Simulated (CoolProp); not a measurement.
Diethyl ether at 298.15 K and 0.0146 MPa is compressed adiabatically to 0.0883 MPa with isentropic efficiency 0.85. Each further row changes one setting.

The numbers come from the reference Helmholtz-energy equation of state, Thol 2014 in CoolProp.

```csv
case,work (kJ/kg),final temperature (K),final density (kg/m³)
as stated,(withheld),(withheld),(withheld)
efficiency 1,(withheld),(withheld),2.40
efficiency 0.65,97.1,(withheld),(withheld)
```

Q: Some entries are withheld; supply them.

A: 
- as stated, work (kJ/kg): 74.3
- as stated, final temperature (K): 343.4
- as stated, final density (kg/m³): 2.35
- efficiency 1, work (kJ/kg): 63.1
- efficiency 1, final temperature (K): 337.2
- efficiency 0.65, final temperature (K): 355.9
- efficiency 0.65, final density (kg/m³): 2.26
